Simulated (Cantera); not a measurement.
Source: NASA polynomial tables (part measured, part estimated), evaluated in Cantera. Values are per mole of reaction as written; species without (g) are pure solids or liquids, kept so even where they would boil at 1 bar.

CrO3(g) + 4 NH3(g) = 6 H2(g) + CrN + 3 NO(g)

```
T (K)  ΔH° (kJ)  ΔS° (J/K)  ΔG° (kJ)  log10 K
-----  --------  ---------  --------  -------
723           …          …         …        …
823           …          …         …        …
923       676.2      502.6     212.4   -12.02
1023      679.7      506.1     161.9    -8.27
1123      682.5      508.8     111.2    -5.17
1223      685.0      510.9      60.2    -2.57
1323      687.0      512.5       9.0    -0.36
1423      688.7      513.7     -42.3     1.55
1523          …          …         …        …
1623          …          …         …        …
1723      692.2      516.0    -196.8     5.97
```

Task: Complete the blanks.

Result: 
- 723, ΔH° (kJ): 667.2
- 723, ΔS° (J/K): 491.5
- 723, ΔG° (kJ): 311.9
- 723, log10 K: -22.53
- 823, ΔH° (kJ): 672.1
- 823, ΔS° (J/K): 497.8
- 823, ΔG° (kJ): 262.4
- 823, log10 K: -16.65
- 1523, ΔH° (kJ): 690.1
- 1523, ΔS° (J/K): 514.7
- 1523, ΔG° (kJ): -93.7
- 1523, log10 K: 3.21
- 1623, ΔH° (kJ): 691.3
- 1623, ΔS° (J/K): 515.4
- 1623, ΔG° (kJ): -145.2
- 1623, log10 K: 4.67
